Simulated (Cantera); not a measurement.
Equilibrium for silicon carbide growth: CH₃SiCl₃ + C₃H₈ + H₂

Feed: 1 mol CH₃SiCl₃, a varied amount of C₃H₈, 20 mol H₂, at 0.133 bar.

Method: chemical equilibrium by Gibbs-energy minimisation in Cantera with the NASA 1993 tables (ideal gas, pure condensed phases). Candidate condensed phases: C, C₆H₆, C₇H₈, C₈H₁₈, Si, SiC; 109 gas species. The feed counts by its element totals alone. The tables' values for SiCl₃ are old estimates. Rates play no part.

Stable condensed phases:

```
T in °C \ n(C₃H₈) in mol
         0.011 0.015 0.021 0.029  0.04 0.055 0.077  0.11  0.15  0.21  0.29   0.4  0.56
   2177      A     A     A     B     B     B     B     B     B     B     B     B     B
   2127      A     A     A     B     B     B     B     B     B     B     B     B     B
   2077      A     A     B     B     B     B     B     B     B     B     B     B     B
   2027      A     B     B     B     B     B     B     B     B     B     B     B     B
   1977      B     B     B     B     B     B     B     B     B     B     B     B     B
   1927      B     B     B     B     B     B     B     B     B     B     B     B     B
   1877      B     B     B     B     B     B     B     B     B     B     B     B     B
   1827      B     B     B     B     B     B     B     B     B     B     B     B     B
   1777      B     B     B     B     B     B     B     B     B     B     B     B     B
   1727      B     B     B     B     B     B     B     B     B     B     B     B     B
   1677      B     B     B     B     B     B     B     B     B     B     B     B     B
   1627      B     B     B     B     B     B     B     B     B     B     B     B     B
```

A: SiC; B: C + SiC.
